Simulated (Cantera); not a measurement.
A perfectly stirred reactor is fed with C2H4 : O2 : N2 = 1 : 5.88 : 22.1 (molar parts), equivalence ratio 0.51, at 10.0 bar; it is adiabatic with a 625 K inlet, and is followed from long to short residence time, starting on the burning branch (τ in s: 0.22, 0.066, 0.02, 0.0059, 0.0018, 0.00053, 0.00016, 4.7e-05, 1.4e-05, 4.2e-06).

Detailed kinetics in Cantera: GRI-Mech 3.0 (53 species, 325 reactions). GRI-Mech 3.0 was tuned for natural gas; its chemistry of ethylene as a main component is partial and can be far from experiment.

x: mole fraction; the columns are a selection and need not sum to one.

| τ (s) | T (K) | x C2H4 | x O2 | x HCO | x NO2 | x N2O | x CH2O |
|---|---|---|---|---|---|---|---|
| 0.22 | 1886 | 6.77e-7 | 0.0992 | 4.96e-10 | ___ | 7.20e-7 | 4.11e-8 |
| 0.066 | 1885 | 2.03e-6 | 0.0993 | 1.65e-9 | ___ | 8.61e-7 | 1.25e-7 |
| 0.020 | 1883 | 5.37e-6 | 0.0993 | 5.47e-9 | 2.14e-7 | 1.23e-6 | 3.44e-7 |
| 0.0059 | 1879 | 1.29e-5 | 0.0994 | 1.90e-8 | 1.99e-7 | 2.05e-6 | 8.90e-7 |
| 0.0018 | 1871 | 2.79e-5 | 0.0997 | 6.55e-8 | 2.09e-7 | 3.23e-6 | 2.18e-6 |
| 0.00053 | 1852 | 6.06e-5 | 0.101 | 2.42e-7 | ___ | 4.17e-6 | 5.59e-6 |
| 0.00016 | 1812 | 0.000135 | 0.103 | 8.94e-7 | ___ | 3.97e-6 | 1.50e-5 |
| 4.7e-5 | 1710 | 0.000414 | 0.109 | 3.47e-6 | ___ | 2.53e-6 | 5.35e-5 |
| 1.4e-5 | 625 | 0.0345 | 0.203 | <1e-12 | <1e-12 | <1e-12 | <1e-12 |
| 4.2e-6 | 625 | 0.0345 | 0.203 | <1e-12 | <1e-12 | <1e-12 | <1e-12 |

Task: Some entries are withheld; supply them.

Result: 
- 0.22, x NO2: 7.46e-7
- 0.066, x NO2: 3.33e-7
- 0.00053, x NO2: 1.81e-7
- 0.00016, x NO2: 1.13e-7
- 4.7e-5, x NO2: 4.51e-8
